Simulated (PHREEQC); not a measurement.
## Copper plating or etch bath: an equilibrium model

Solution (25 °C): 0.051 mol/kgw CuCl2 and 0.024 mol/kgw HBF4. Closed to the air; pH follows from the charge balance.

Model: ion-association model, wateq4f.dat, run in PHREEQC.

Task: Give the saturation index SI = log(IAP/K) of CuF2:2H2O (CuF2:2H2O), Tenorite (CuO), before anything precipitates. Which could form?

Result: CuF2:2H2O -4.33; Tenorite -5.94. All of them are undersaturated. (pH 1.74.)

Real BF4- forms and hydrolyses slowly; the run takes it at equilibrium.
